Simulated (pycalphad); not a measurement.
All values are pycalphad results on the COST 507 light-alloy database (1999) (1 atm), not direct measurements. No gas phase is included, though pure Mg would boil below 1377 °C. The data set is of 1999 and partly superseded. Diffusion is slow at the low end, where real alloys seldom reach equilibrium.

Question: How does the equilibrium phase assembly of Mg-3.3Si-1Cu (at.%) change on cooling from 1377 °C to 97 °C?

Answer: 
```json
[
 {"T (°C)": "723.2", "phases above": "liquid", "phases below": "liquid + MG2SI"},
 {"T (°C)": "630.6", "phases above": "liquid + MG2SI", "phases below": "hcp + liquid + MG2SI"},
 {"T (°C)": "478.4", "phases above": "hcp + liquid + MG2SI", "phases below": "CUMG2 + hcp + MG2SI"}
]
```
Changes were sought between steps of 40 K, so a narrower field can be missed.

Database names, with the compositions (at.%) that they take in these runs: MG2SI: Mg 67 Si 33; CUMG2: Mg 67 Cu 33.
